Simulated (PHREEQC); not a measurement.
Part of a PHREEQC output (ion-association model, wateq4f.dat) (species under 1e-09 mol/kgw left out):

```
Initial solution 1.

-----------------------------Solution composition------------------------------

	Elements           Molality       Moles

	B                 8.200e-03   8.200e-03
	Cl                2.700e-01   2.700e-01
	Li                2.200e-03   2.200e-03
	Tma               2.700e-01   2.700e-01

----------------------------Description of solution----------------------------

                                       pH  =   8.589      Charge balance
                                       pe  =   4.000
                        Activity of water  =   0.991
                 Ionic strength (mol/kgw)  =   2.722e-01
                       Mass of water (kg)  =   1.000e+00
                 Total alkalinity (eq/kg)  =   2.200e-03
                       Temperature (°C)  =  25.00
                  Electrical balance (eq)  =  -5.551e-17
 Percent error, 100*(Cat-|An|)/(Cat+|An|)  =  -0.00
                               Iterations  =   8
                                  Total H  = 1.110348e+02
                                  Total O  = 5.553082e+01

----------------------------Distribution of species----------------------------

                                               Log       Log       Log    mole V
   Species          Molality    Activity  Molality  Activity     Gamma  cm³/mol

   OH-             5.649e-06   3.852e-06    -5.248    -5.414    -0.166     (0)
   H+              3.277e-09   2.575e-09    -8.485    -8.589    -0.105      0.00
   H2O             5.551e+01   9.906e-01     1.744    -0.004     0.000     18.07
B             8.200e-03
   H3BO3           6.006e-03   6.394e-03    -2.221    -2.194     0.027     (0)
   H2BO3-          2.194e-03   1.429e-03    -2.659    -2.845    -0.186     (0)
Cl            2.700e-01
   Cl-             2.700e-01   1.858e-01    -0.569    -0.731    -0.162     (0)
Li            2.200e-03
   Li+             2.200e-03   1.626e-03    -2.658    -2.789    -0.131     (0)
Tma           2.700e-01
   Tma+            2.700e-01   1.877e-01    -0.569    -0.727    -0.158     (0)

------------------------------Saturation indices-------------------------------

  Phase               SI** log IAP   log K(298 K,   1 atm)

  H2(g)           -25.18    -28.33   -3.15  H2
  H2O(g)           -1.51     -0.00    1.51  H2O
  O2(g)           -32.84    -35.73   -2.89  O2

**For a gas, SI = log10(fugacity). Fugacity = pressure * phi / 1 atm.
  For ideal gases, phi = 1.
```

Task: What share of the B does its main species hold, and what mean charge does dissolved B carry?

Result: H3BO3 holds 73 % of the B; over all its species the charge per B is -0.27.

No solid was allowed to form. Species that the database lacks are ignored. (CH3)4N+ isn't in the database: it is added as a free cation with an ion size of 4 Å. Rows of some solids may be left out of the saturation table. The pe isn't typed and stays at its default of 4, so the indices of metals, sulfur and redox gases mean little.
